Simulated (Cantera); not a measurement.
What does this Cantera script print?

```python
import numpy as np
import cantera as ct

gas = ct.Solution("gri30.yaml")
gas.TPX = 1450, 360000, {'CH4': 1, 'CO2': 0.35, 'N2': 0.0027}
inlet = ct.Reservoir(gas, clone=True)

reactor = ct.IdealGasConstPressureReactor(gas, energy="off", clone=False)
exhaust = ct.Reservoir(gas, clone=True)
tau = [14, 4.9, 1.7, 0.62, 0.22, 0.078, 0.028, 0.0098][0]
for a, b in ((inlet, reactor), (reactor, exhaust)):
    ct.MassFlowController(a, b, mdot=lambda t: reactor.mass / tau)
net = ct.ReactorNet([reactor])
show = ['CH4', 'CO2', 'CH3', 'C2H4', 'CH2CO']

rows = []
print(f"{'tau/s':>10s}{'T/K':>9s}" + "".join(f"{s:>11s}" for s in show))
for tau in [14, 4.9, 1.7, 0.62, 0.22, 0.078, 0.028, 0.0098]:
    net.initial_time = 0.0
    net.advance(30 * tau)
    before = gas.X
    net.advance(40 * tau)
    drift = np.max(np.abs(gas.X - before) / (gas.X + 1e-9))
    rows.append([gas.T, *gas[show].X, drift])
    print(f"{tau:10.3e}{gas.T:9.1f}" + "".join(f"{x:11.3e}" for x in gas[show].X))
```

It prints:

```
     tau/s      T/K        CH4        CO2        CH3       C2H4      CH2CO
 1.400e+01   1450.0  2.526e-01  3.391e-02  4.496e-05  3.710e-02  9.136e-06
 4.900e+00   1450.0  2.658e-01  4.940e-02  4.691e-05  4.028e-02  1.224e-05
 1.700e+00   1450.0  3.093e-01  8.199e-02  4.977e-05  3.790e-02  1.192e-05
 6.200e-01   1450.0  4.102e-01  1.441e-01  5.613e-05  2.786e-02  6.681e-06
 2.200e-01   1450.0  5.456e-01  2.087e-01  6.828e-05  1.565e-02  1.992e-06
 7.800e-02   1450.0  6.473e-01  2.416e-01  8.253e-05  9.284e-03  3.833e-07
 2.800e-02   1450.0  7.028e-01  2.538e-01  9.181e-05  5.721e-03  4.767e-08
 9.800e-03   1450.0  7.273e-01  2.577e-01  8.988e-05  2.323e-03  3.638e-09
```

Detailed kinetics in Cantera: GRI-Mech 3.0 (53 species, 325 reactions). GRI-Mech 3.0 stops at C3 and has no aromatics, soot or wall deposition, so with more carbon than oxygen in the feed, carbon stays in small species such as C2H2 where larger ones or solid carbon would form.
